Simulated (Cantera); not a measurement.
Feed: 1 mol SiH4, 0.95 mol CH4, a varied amount of H2, equilibrated at 8.40 mbar.

These are equilibrium values from Cantera (NASA tables, ideal gas, pure condensed phases), not measurements of a reactor. Candidate condensed phases: C, C6H6, C7H8, C8H18, Si, SiC; 87 gas species. Mutual solubility and eutectic melting of coexisting phases are not modelled. Kinetics and transport are ignored.

Stable condensed phases, one row left out:

```
T in °C \ n(H2) in mol
         5.7  13  28  63 140 310 700
   2075    A   A   B   C   C   C   C
   1975    D   D   A   A   C   C   C
   1875    D   D   D   D   D   C   C
   1775    D   D   D   D   D   D   D
   1575    E   E   E   D   D   D   D
   1475    E   E   E   E   E   D   D
   1375    E   E   E   E   E   E   E
   1275    E   E   E   E   E   E   E
   1175    E   E   E   E   E   E   E
   1075    E   E   E   E   E   E   E
    975    E   E   E   E   E   E   E
```

A: C + SiC; B: C; C: gas only; D: SiC; E: Si + SiC.

**Question.** Give the row for 1675 °C.

**Answer.** 5.7: Si + SiC; 13: SiC; 28: SiC; 63: SiC; 140: SiC; 310: SiC; 700: SiC.
